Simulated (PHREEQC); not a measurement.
# Copper plating or etch bath: an equilibrium model

Solution (45 °C): 0.0013 mol/kgw CuSO4 and 0.0028 mol/kgw H3BO3. Closed to the air; pH follows from the charge balance.

The numbers come from PHREEQC with the ion-association model, wateq4f.dat.

Question: Give the saturation index SI = log(IAP/K) of Chalcanthite (CuSO4:5H2O), Tenorite (CuO), Cu(OH)2 (Cu(OH)2), before anything precipitates. Which could form?

Answer: Chalcanthite -3.57; Tenorite +0.18; Cu(OH)2 -0.84. Supersaturated: Tenorite. (pH 5.09.)

Constants without temperature data keep their 25 °C values here.
